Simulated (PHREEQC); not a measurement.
0.87 g of hydrous ferric oxide (600 m²/g; 0.2 weak and 0.005 strong sites per Fe, Dzombak-Morel constants, diffuse double layer) in 1 kg of water with 0.1 mol/kgw of an inert sodium salt and 0.0048 mol/kgw ZnSO4, 0.0062 mol/kgw CdCl2 and 3.2e-05 mol/kgw MgCl2, at 25 °C; the pH is set by adding NaOH or the inert anion's acid. O2 is buffered at 0.21 atm. The system is closed to CO2. No solid was allowed to form.

Base run: PHREEQC, ion-association model, wateq4f.dat. Each further column changes one thing. The table gives S sorbed (%).

| pH | base | no electrostatic term (-no_edl) | background salt from 0.1 to 0.01 mol/kgw | oxide from 0.87 to 4.3 g/kgw |
|---|---|---|---|---|
| 3 | 16.4 | 0.1 | 18.5 | … |
| 3.75 | 16.4 | 0.1 | 18.4 | … |
| 4.88 | 15.3 | 0.1 | 17.3 | 68.0 |
| 5.62 | 12.5 | 0.1 | … | 55.6 |
| 6.38 | 9.6 | 0.0 | 11.4 | … |
| 7.12 | 8.9 | 0.0 | 10.8 | 39.2 |
| 8.25 | 5.9 | 0.0 | … | 25.1 |
| 9 | 2.4 | 0.0 | 4.1 | 9.6 |

### Question
Some entries are withheld; supply them.

### Answer

- 3, oxide from 0.87 to 4.3 g/kgw: 74.0
- 3.75, oxide from 0.87 to 4.3 g/kgw: 73.7
- 5.62, background salt from 0.1 to 0.01 mol/kgw: 14.3
- 6.38, oxide from 0.87 to 4.3 g/kgw: 42.7
- 8.25, background salt from 0.1 to 0.01 mol/kgw: 8.3

In at least one series the solution becomes supersaturated in solids that the run did not let form, among them Zn(OH)2-e, Zn4(OH)6SO4, Zn5(OH)8Cl2, Cd(OH)2, CdOHCl. The oxide is taken as insoluble; below pH 4 it would dissolve.
